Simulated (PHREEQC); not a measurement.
Synthetic water in mg/L, 25 °C, pH 6.02, pe 10.6: Na 8.73; K 0.223; Ca 1.34; Mg 3.89; Cl 19.5; S(6) as SO4 3.16; Alkalinity as HCO3 10.6; Cd 0.0122; Ba 0.0128; Li 0.0122; B 0.00371; N(5) as NO3 1.

Cl is adjusted to close the charge balance.
Valence states are taken as typed.

Computed with PHREEQC (ion-association model, phreeqc.dat).

| quantity | before | after |
|---|---|---|
| CO2 (mol/kgw) | 0.000361 | 0.00139 |
| SO4-2 (mol/kgw) | 3.18e-5 | 0.000119 |
| Cd+2 (mol/kgw) | 1.03e-7 | 3.65e-7 |
| CO3-2 (mol/kgw) | 9.51e-9 | 4.14e-8 |
| HSO4- (mol/kgw) | 2.66e-9 | 9.01e-9 |
| SI of Barite (BaSO4) | -1.81 | -0.76 |
| SI of Otavite (CdCO3) | -3.03 | -1.95 |

**Question.** Which change was made?
A) all concentrations times 4 at the same typed pH
B) Alkalinity from 10.6 to 21.2 mg/L
C) pH from 6.02 to 5.5 at the same alkalinity

**Answer.** A, all concentrations times 4 at the same typed pH

This is a speciation only: nothing precipitates in the calculation.
